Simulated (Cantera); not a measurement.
Input: 1 mol CH3SiCl3, a varied amount of CH4, 17 mol H2, held at 0.133 bar.

Points: T (K) = 900, 1050, 1200, 1350, 1500, 1650, 1800, 1950, 2100, 2250, 2400, 2550; n(CH4) (mol) = 0.085, 0.1, 0.12, 0.15, 0.18, 0.22, 0.26, 0.31, 0.38, 0.46.

Cantera's Mixture.equilibrate('TP', solver="vcs", rtol=1e-11, max_steps=5000) on the NASA tables stopped like this:

```
ERROR: FAILURE its = 5001!

*******************************************************************************
CanteraError thrown by MultiPhase::equilibrate:
VCS solver failed. Return code: -1
*******************************************************************************
```

Question: What got this run through?

Answer: One answer among several that fit: The failure is numerical, not chemical. The same input converged with solver="gibbs", rtol=1e-10, max_steps=50000, and the result passed a check of the equilibrium conditions:
```
    900      0.085  SiC(b)
    900        0.1  SiC(b)
    900       0.12  C(gr) + SiC(b)
    900       0.15  C(gr) + SiC(b)
    900       0.18  C(gr) + SiC(b)
    900       0.22  C(gr) + SiC(b)
    900       0.26  C(gr) + SiC(b)
    900       0.31  C(gr) + SiC(b)
    900       0.38  C(gr) + SiC(b)
    900       0.46  C(gr) + SiC(b)
   1050      0.085  C(gr) + SiC(b)
   1050        0.1  C(gr) + SiC(b)
   1050       0.12  C(gr) + SiC(b)
   1050       0.15  C(gr) + SiC(b)
   1050       0.18  C(gr) + SiC(b)
   1050       0.22  C(gr) + SiC(b)
   1050       0.26  C(gr) + SiC(b)
   1050       0.31  C(gr) + SiC(b)
   1050       0.38  C(gr) + SiC(b)
   1050       0.46  C(gr) + SiC(b)
   1200      0.085  C(gr) + SiC(b)
   1200        0.1  C(gr) + SiC(b)
   1200       0.12  C(gr) + SiC(b)
   1200       0.15  C(gr) + SiC(b)
   1200       0.18  C(gr) + SiC(b)
   1200       0.22  C(gr) + SiC(b)
   1200       0.26  C(gr) + SiC(b)
   1200       0.31  C(gr) + SiC(b)
   1200       0.38  C(gr) + SiC(b)
   1200       0.46  C(gr) + SiC(b)
   1350      0.085  C(gr) + SiC(b)
   1350        0.1  C(gr) + SiC(b)
   1350       0.12  C(gr) + SiC(b)
   1350       0.15  C(gr) + SiC(b)
   1350       0.18  C(gr) + SiC(b)
   1350       0.22  C(gr) + SiC(b)
   1350       0.26  C(gr) + SiC(b)
   1350       0.31  C(gr) + SiC(b)
   1350       0.38  C(gr) + SiC(b)
   1350       0.46  C(gr) + SiC(b)
   1500      0.085  C(gr) + SiC(b)
   1500        0.1  C(gr) + SiC(b)
   1500       0.12  C(gr) + SiC(b)
   1500       0.15  C(gr) + SiC(b)
   1500       0.18  C(gr) + SiC(b)
   1500       0.22  C(gr) + SiC(b)
   1500       0.26  C(gr) + SiC(b)
   1500       0.31  C(gr) + SiC(b)
   1500       0.38  C(gr) + SiC(b)
   1500       0.46  C(gr) + SiC(b)
   1650      0.085  C(gr) + SiC(b)
   1650        0.1  C(gr) + SiC(b)
   1650       0.12  C(gr) + SiC(b)
   1650       0.15  C(gr) + SiC(b)
   1650       0.18  C(gr) + SiC(b)
   1650       0.22  C(gr) + SiC(b)
   1650       0.26  C(gr) + SiC(b)
   1650       0.31  C(gr) + SiC(b)
   1650       0.38  C(gr) + SiC(b)
   1650       0.46  C(gr) + SiC(b)
   1800      0.085  C(gr) + SiC(b)
   1800        0.1  C(gr) + SiC(b)
   1800       0.12  C(gr) + SiC(b)
   1800       0.15  C(gr) + SiC(b)
   1800       0.18  C(gr) + SiC(b)
   1800       0.22  C(gr) + SiC(b)
   1800       0.26  C(gr) + SiC(b)
   1800       0.31  C(gr) + SiC(b)
   1800       0.38  C(gr) + SiC(b)
   1800       0.46  C(gr) + SiC(b)
   1950      0.085  C(gr) + SiC(b)
   1950        0.1  C(gr) + SiC(b)
   1950       0.12  C(gr) + SiC(b)
   1950       0.15  C(gr) + SiC(b)
   1950       0.18  C(gr) + SiC(b)
   1950       0.22  C(gr) + SiC(b)
   1950       0.26  C(gr) + SiC(b)
   1950       0.31  C(gr) + SiC(b)
   1950       0.38  C(gr) + SiC(b)
   1950       0.46  C(gr) + SiC(b)
   2100      0.085  C(gr) + SiC(b)
   2100        0.1  C(gr) + SiC(b)
   2100       0.12  C(gr) + SiC(b)
   2100       0.15  C(gr) + SiC(b)
   2100       0.18  C(gr) + SiC(b)
   2100       0.22  C(gr) + SiC(b)
   2100       0.26  C(gr) + SiC(b)
   2100       0.31  C(gr) + SiC(b)
   2100       0.38  C(gr) + SiC(b)
   2100       0.46  C(gr) + SiC(b)
   2250      0.085  C(gr) + SiC(b)
   2250        0.1  C(gr) + SiC(b)
   2250       0.12  C(gr) + SiC(b)
   2250       0.15  C(gr) + SiC(b)
   2250       0.18  C(gr) + SiC(b)
   2250       0.22  C(gr) + SiC(b)
   2250       0.26  C(gr) + SiC(b)
   2250       0.31  C(gr) + SiC(b)
   2250       0.38  C(gr) + SiC(b)
   2250       0.46  C(gr) + SiC(b)
   2400      0.085  C(gr) + SiC(b)
   2400        0.1  C(gr) + SiC(b)
   2400       0.12  C(gr) + SiC(b)
   2400       0.15  C(gr) + SiC(b)
   2400       0.18  C(gr) + SiC(b)
   2400       0.22  C(gr) + SiC(b)
   2400       0.26  C(gr) + SiC(b)
   2400       0.31  C(gr) + SiC(b)
   2400       0.38  C(gr) + SiC(b)
   2400       0.46  C(gr) + SiC(b)
   2550      0.085  C(gr) + SiC(b)
   2550        0.1  C(gr) + SiC(b)
   2550       0.12  C(gr) + SiC(b)
   2550       0.15  C(gr) + SiC(b)
   2550       0.18  C(gr) + SiC(b)
   2550       0.22  C(gr) + SiC(b)
   2550       0.26  C(gr) + SiC(b)
   2550       0.31  C(gr) + SiC(b)
   2550       0.38  C(gr) + SiC(b)
   2550       0.46  C(gr) + SiC(b)
```

The gas is ideal and each condensed phase is pure. The feed counts by its element totals alone. The tables' values for SiCl3 are old estimates.
